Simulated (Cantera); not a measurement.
A Cantera script and its output.

```python
import numpy as np
import cantera as ct

gas = ct.Solution("gri30.yaml")
gas.TPX = 1450, 170000, {'C2H4': 0.0046, 'O2': 0.046, 'N2': 1}
reactor = ct.IdealGasConstPressureReactor(gas, energy="off", clone=False)
net = ct.ReactorNet([reactor])
net.rtol, net.atol = 1e-08, 1e-18
show = ['C2H4', 'O2', 'CH4', 'NO2', 'NO']
times = np.geomspace(3e-06, 5, 13)

steps = ct.SolutionArray(gas, extra=["t"])
rows = []
print(f"{'t/s':>10s}{'T/K':>9s}{'P/Pa':>11s}" + "".join(f"{s:>11s}" for s in show))
for t in times:
    while net.time < t:
        t_next = net.step()
        steps.append(gas.state, t=t_next)
    rows.append([np.interp(t, steps.t, y) for y in (steps.T, steps.P, *steps(*show).X.T)])
    print(f"{t:10.3e}{rows[-1][0]:9.1f}{rows[-1][1]:11.4g}" + "".join(f"{x:11.3e}" for x in rows[-1][2:]))
rate = np.gradient(steps.T, steps.t)
print("integrator steps:", len(steps.t))
if steps.T.max() > steps.T[0] + 200:
    print(f"time of steepest temperature rise: {steps.t[rate.argmax()]:.4e} s")
gas.TPX = 1450, 170000, {'C2H4': 0.0046, 'O2': 0.046, 'N2': 1}
gas.equilibrate("TP")
print(f"equilibrium (TP): T = {gas.T:.1f} K  " + "  ".join(f"{s} {gas[s].X[0]:.3e}" for s in show))
```

Output:

```
       t/s      T/K       P/Pa       C2H4         O2        CH4        NO2         NO
 3.000e-06   1450.0    1.7e+05  4.378e-03  4.378e-02  4.062e-14  4.800e-26  7.847e-19
 9.899e-06   1450.0    1.7e+05  4.378e-03  4.378e-02  2.307e-12  3.938e-24  1.660e-17
 3.267e-05   1450.0    1.7e+05  4.378e-03  4.378e-02  2.908e-10  4.626e-21  1.018e-15
 1.078e-04   1450.0    1.7e+05  2.073e-03  4.052e-02  5.838e-05  8.357e-11  1.623e-08
 3.557e-04   1450.0    1.7e+05  2.156e-20  3.221e-02  2.494e-13  1.763e-09  9.067e-07
 1.174e-03   1450.0    1.7e+05 -8.623e-21  3.108e-02 -1.921e-21  5.274e-09  1.349e-06
 3.873e-03   1450.0    1.7e+05  4.661e-23  3.070e-02  1.543e-20  1.202e-08  1.505e-06
 1.278e-02   1450.0    1.7e+05  4.051e-31  3.065e-02  2.043e-20  1.366e-08  1.567e-06
 4.217e-02   1450.0    1.7e+05  3.905e-30  3.064e-02  3.502e-19  7.578e-09  1.594e-06
 1.392e-01   1450.0    1.7e+05  2.698e-29  3.065e-02  5.384e-19  5.138e-09  1.601e-06
 4.592e-01   1450.0    1.7e+05 -2.073e-34  3.065e-02  2.847e-26  4.993e-09  1.604e-06
 1.515e+00   1450.0    1.7e+05 -4.047e-40  3.065e-02  2.435e-25  5.012e-09  1.610e-06
 5.000e+00   1450.0    1.7e+05 -3.478e-41  3.065e-02  1.613e-25  5.077e-09  1.631e-06
integrator steps: 2015
equilibrium (TP): T = 1450.0 K  C2H4 1.239e-50  O2 3.045e-02  CH4 1.145e-32  NO2 1.240e-06  NO 3.996e-04
```

Model: GRI-Mech 3.0 (53 species, 325 reactions), integrated in Cantera. GRI-Mech 3.0 was tuned for natural gas; its chemistry of ethylene as a main component is partial and can be far from experiment.
